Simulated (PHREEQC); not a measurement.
PHREEQC input (ion-association model, wateq4f.dat):

```
SOLUTION 1
  temp 20
  units mol/kgw
  pH 7 charge
  N(5) 0.022
  Pb 0.011
END
```

Output:

```
Initial solution 1.

-----------------------------Solution composition------------------------------

	Elements           Molality       Moles

	N(5)              2.200e-02   2.200e-02
	Pb                1.100e-02   1.100e-02

----------------------------Description of solution----------------------------

                                       pH  =   4.927      Charge balance
                                       pe  =   4.000
                        Activity of water  =   0.999
                 Ionic strength (mol/kgw)  =   3.001e-02
                       Mass of water (kg)  =   1.000e+00
                 Total alkalinity (eq/kg)  =   9.225e-14
                       Temperature (°C)  =  20.00
                  Electrical balance (eq)  =   2.689e-12
 Percent error, 100*(Cat-|An|)/(Cat+|An|)  =   0.00
                               Iterations  =   7
                                  Total H  = 1.110125e+02
                                  Total O  = 5.557223e+01

----------------------------Distribution of species----------------------------

                                               Log       Log       Log    mole V
   Species          Molality    Activity  Molality  Activity     Gamma  cm³/mol

   H+              1.353e-05   1.184e-05    -4.869    -4.927    -0.058      0.00
   OH-             6.783e-10   5.733e-10    -9.169    -9.242    -0.073     (0)
   H2O             5.551e+01   9.995e-01     1.744    -0.000     0.000     18.05
H(0)          2.073e-21
   H2              1.036e-21   1.043e-21   -20.985   -20.982     0.003     (0)
N(5)          2.200e-02
   NO3-            2.051e-02   1.726e-02    -1.688    -1.763    -0.075     (0)
   PbNO3+          1.493e-03   1.270e-03    -2.826    -2.896    -0.070     (0)
O(0)          0.000e+00
   O2              0.000e+00   0.000e+00   -52.062   -52.059     0.003     (0)
Pb            1.100e-02
   Pb+2            9.490e-03   4.975e-03    -2.023    -2.303    -0.280     (0)
   PbNO3+          1.493e-03   1.270e-03    -2.826    -2.896    -0.070     (0)
   PbOH+           9.625e-06   8.190e-06    -5.017    -5.087    -0.070     (0)
   Pb2OH+3         3.901e-06   9.122e-07    -5.409    -6.040    -0.631     (0)
   Pb(OH)2         2.672e-10   2.690e-10    -9.573    -9.570     0.003     (0)
   Pb3(OH)4+2      7.339e-12   3.847e-12   -11.134   -11.415    -0.280     (0)
   Pb(OH)3-        3.065e-16   2.608e-16   -15.514   -15.584    -0.070     (0)
   Pb(OH)4-2       9.624e-23   5.045e-23   -22.017   -22.297    -0.280     (0)

------------------------------Saturation indices-------------------------------

  Phase               SI** log IAP   log K(293 K,   1 atm)

  H2(g)           -17.85    -20.98   -3.13  H2
  H2O(g)           -1.64     -0.00    1.64  H2O
  Litharge         -5.37      7.55   12.92  PbO
  Massicot         -5.57      7.55   13.12  PbO
  Minium          -34.47     40.50   74.97  Pb3O4
  O2(g)           -49.20    -52.06   -2.85  O2
  Pb(OH)2          -0.78      7.55    8.32  Pb(OH)2
  Pb2O(OH)2       -11.10     15.10   26.20  PbO:Pb(OH)2
  Pb2O3           -28.09     32.95   61.04  Pb2O3
  PbMetal         -14.57    -10.30    4.26  Pb
  PbO:0.3H2O       -5.43      7.55   12.98  PbO:0.33H2O
  Plattnerite     -24.78     25.40   50.18  PbO2

**For a gas, SI = log10(fugacity). Fugacity = pressure * phi / 1 atm.
  For ideal gases, phi = 1.
```

No solid was allowed to form. Rows of some solids may be left out of the saturation table. The pe isn't typed and stays at its default of 4, so the indices of metals, sulfur and redox gases mean little.
